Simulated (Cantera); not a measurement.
Input (Python, Cantera) and output of one run.

```python
import numpy as np
import cantera as ct

gas_names = """
    AL ALN ALO ALO2 AL2 AL2O AL2O2 Mg MgN MgO Mg2 N NO NO2 NO3 N2 N2O O O2 O3
""".split()
cond_names = """
    AL(cr) AL(L) ALN(s) AL2O3(a) AL2O3(L) Mg(cr) Mg(L) MgAL2O4(s) MgAL2O4(L) MgO(s) MgO(L)
""".split()


# ... load() reads the species with a 1 bar reference pressure and builds the phases ...
atoms = {
    'Al2O3': {'AL': 2, 'O': 3},
    'MgO': {'Mg': 1, 'O': 1},
    'N2': {'N': 2},
}
top_T = {'ALN(s)': 2750}  # K; cautious upper limits of use, not melting points


# ... equilibrate(T, P, feed) seeds the gas with the atoms and calls Mixture.equilibrate('TP', solver="vcs", rtol=1e-11, max_steps=5000) ...
results = []
feed = {'Al2O3': 1, 'MgO': 2.8, 'N2': 0.22}  # mol
T = 1698.15  # K
P = 48000  # Pa
mix = equilibrate(T, P, feed)
results.append((T, P, feed, dict(zip(mix.species_names, mix.species_moles))))
print(gas.report(threshold=0.0001))
for i in range(1, mix.n_phases):
    print(f"{mix.phase(i).name:16s} {mix.phase_moles(i):12.5e} mol")
```

It prints:

```
       temperature   1698.2 K
          pressure   48000 Pa
           density   0.095237 kg/m^3
  mean mol. weight   28.014 kg/kmol
   phase of matter   gas

                          1 kg             1 kmol
                     ---------------   ---------------
          enthalpy        1.6176e+06        4.5317e+07  J
   internal energy        1.1136e+06        3.1198e+07  J
           entropy            9006.5        2.5231e+05  J/K
    Gibbs function       -1.3677e+07       -3.8314e+08  J
 heat capacity c_p            1261.6             35342  J/K
 heat capacity c_v             964.8             27028  J/K

                      mass frac. Y      mole frac. X     chem. pot. / RT
                     ---------------   ---------------   ---------------
                N2                 1                 1           -27.136
     [  +19 minor]        3.8184e-07        3.9481e-07

AL(L)             0.00000e+00 mol
ALN(s)            0.00000e+00 mol
AL2O3(a)          0.00000e+00 mol
Mg(L)             0.00000e+00 mol
MgAL2O4(s)        1.00000e+00 mol
MgO(s)            1.80000e+00 mol
```

Method: chemical equilibrium by Gibbs-energy minimisation in Cantera with the NASA 1993 tables (ideal gas, pure condensed phases). Mutual solubility and eutectic melting of coexisting phases are not modelled. Condensed phases not in the tables: alloys, solid solutions and most ternary compounds.
